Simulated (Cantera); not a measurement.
A closed system holds: 1 mol Si, 4.4 mol HBr, 2.9 mol N2, 2 mol Br2, at 17.0 mbar.

Equilibrium computed with Cantera from the NASA thermochemical tables; the gas is ideal and each condensed phase is pure. Candidate condensed phases: Br2, Si, Si3N4; 28 gas species. The tables' values for SiBr3 are old estimates; treat these amounts as uncertain. Rates play no part.

x: gas mole fraction; nothing condenses.

```
T (K)  x HBr   x N2        x Br     x SiBr4     x SiBr2  x SiBr3
-----  -----  -----  ----------  ----------  ----------  -------
1350   0.509  0.344      0.0213       0.113     0.00278  0.00306
1375   0.505  0.343  (withheld)       0.109  (withheld)  0.00405
1400   0.501  0.340      0.0328       0.105     0.00695  0.00518
1425   0.497  0.338      0.0407      0.0997      0.0103  0.00643
1450   0.492  0.334      0.0503      0.0929      0.0145  0.00774
1475   0.486  0.330      0.0619      0.0849      0.0198  0.00904
1500   0.479  0.325      0.0754      0.0757      0.0262   0.0102
1525   0.470  0.320  (withheld)  (withheld)  (withheld)   0.0112
1550   0.461  0.314       0.108      0.0547      0.0416   0.0119
1575   0.451  0.308       0.125      0.0438      0.0502   0.0122
1600   0.441  0.302       0.143      0.0334      0.0587   0.0120
1625   0.431  0.296       0.160      0.0242      0.0666   0.0113
```

Question: Some entries are withheld; supply them.

Answer: 
- 1525, x Br: 0.0908
- 1525, x SiBr4: 0.0655
- 1525, x SiBr2: 0.0335
- 1375, x Br: 0.0264
- 1375, x SiBr2: 0.00450
